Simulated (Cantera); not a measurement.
A closed system holds: 1 mol Ti(OiPr)4, 0.28 mol NH3, 11 mol N2, held at 0.00150 bar.

Method: chemical equilibrium by Gibbs-energy minimisation in Cantera with the NASA 1993 tables (ideal gas, pure condensed phases). Candidate condensed phases: C, C6H6, C7H8, C8H18, H2O, Ti, TiC, TiN, TiO, TiO2, Ti2O3, Ti3O5, Ti4O7; 139 gas species. The feed counts by its element totals alone. Mutual solubility and eutectic melting of coexisting phases are not modelled. TiN, TiC: taken at fixed stoichiometry. Condensed phases not in the tables: Magnéli phases beyond Ti4O7, solid solutions among these carbides, nitrides and lower oxides. Equilibrium is a limit: real reactors are often held back by kinetics, nucleation or transport.

log p: log10 of the partial pressure in bar; n: condensed amount in mol.

```csv
T (K),log p H2,log p N2,log p CO,log p H,log p HCN,n C(graphite),n TiN(s),n Ti4O7(s),n TiC(s)
1025,-3.12,-3.25,-3.73,-9.92,…,8.39,0.776,0.0559,0
1100,-3.13,-3.26,-3.69,-9.15,…,8.00,1.00,0,0
1175,-3.13,-3.26,-3.69,-8.48,…,8.00,1.00,0,0
1250,-3.13,-3.26,-3.69,-7.88,…,8.00,1.00,0,0
1325,-3.13,-3.26,-3.69,-7.35,…,8.00,1.00,0,0
1400,-3.14,-3.25,-3.69,-6.88,…,6.99,0,0,1.00
1475,-3.14,-3.25,-3.69,-6.46,…,6.99,0,0,1.00
1550,-3.14,-3.25,-3.69,-6.07,…,6.98,0,0,1.00
1625,-3.14,-3.25,-3.69,-5.72,…,6.97,0,0,1.00
1700,-3.14,-3.25,-3.69,-5.40,…,6.95,0,0,1.00
```

### Question
Some entries are withheld; supply them.

### Answer

- 1025, log p HCN: -8.30
- 1100, log p HCN: -7.85
- 1175, log p HCN: -7.44
- 1250, log p HCN: -7.09
- 1325, log p HCN: -6.78
- 1400, log p HCN: -6.50
- 1475, log p HCN: -6.25
- 1550, log p HCN: -6.02
- 1625, log p HCN: -5.82
- 1700, log p HCN: -5.63
